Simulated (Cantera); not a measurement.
A Cantera script and its output.

```python
import numpy as np
import cantera as ct

gas = ct.Solution("gri30.yaml")
gas.TP = 300, 101325
flame = ct.CounterflowDiffusionFlame(gas, width=0.02)
flame.fuel_inlet.X, flame.fuel_inlet.T = {'C2H6': 1}, 498
flame.oxidizer_inlet.X, flame.oxidizer_inlet.T = {'O2': 0.25, 'N2': 0.75}, 575
flame.set_refine_criteria(ratio=3, slope=0.12, curve=0.24, prune=0.03)
show = ['OH', 'H', 'NO', 'CO', 'C2H2']

rows = []
print(f"{'mdot':>8s}{'a_max':>10s}{'a_mean':>10s}{'Tmax/K':>9s}" + "".join(f"{s:>11s}" for s in show) + "   (peak mole fractions)")
for i, mdot in enumerate([0.25, 0.36, 0.51, 0.72, 1, 1.4, 2, 2.9]):  # kg/m2/s on the oxidiser side
    flame.oxidizer_inlet.mdot, flame.fuel_inlet.mdot = mdot, 1.1 * mdot
    flame.solve(loglevel=0, auto=(i == 0))
    if flame.T.max() < max(498, 575) + 100:
        print(f"{mdot:8.3g}  no burning solution found from the previous one")
        break
    dT = np.abs(np.gradient(flame.T, flame.grid))
    rows.append([flame.strain_rate("max"), flame.strain_rate("mean"), flame.T.max(),
                 *(flame.X[gas.species_index(s)].max() for s in show), max(dT[0], dT[-1]) / dT.max()])
    print(f"{mdot:8.3g}{rows[-1][0]:10.1f}{rows[-1][1]:10.1f}{rows[-1][2]:9.1f}" + "".join(f"{x:11.3e}" for x in rows[-1][3:-1]))
```

It prints:

```
    mdot     a_max    a_mean   Tmax/K         OH          H         NO         CO       C2H2   (peak mole fractions)
    0.25     248.5      39.0   2304.0  1.297e-02  6.292e-03  5.024e-04  9.301e-02  5.309e-02
    0.36     346.0      56.2   2276.1  1.298e-02  6.725e-03  4.498e-04  9.170e-02  5.144e-02
    0.51     475.4      79.6   2251.9  1.292e-02  7.140e-03  4.075e-04  9.038e-02  4.966e-02
    0.72     651.9     112.4   2230.2  1.284e-02  7.560e-03  3.703e-04  8.920e-02  4.787e-02
       1     880.4     156.1   2212.1  1.276e-02  7.981e-03  3.376e-04  8.835e-02  4.623e-02
     1.4    1195.8     218.5   2191.1  1.257e-02  8.360e-03  3.012e-04  8.748e-02  4.432e-02
       2    1653.7     312.1   2166.6  1.224e-02  8.705e-03  2.598e-04  8.665e-02  4.191e-02
     2.9    2315.8     452.6   2136.9  1.174e-02  8.949e-03  2.136e-04  8.609e-02  3.886e-02
```

Computed with Cantera and GRI-Mech 3.0 (53 species, 325 reactions). GRI-Mech 3.0 has no aromatics or soot, which form on the fuel side of real flames. The maximum strain rate includes the flame's own expansion and is several times the mean.
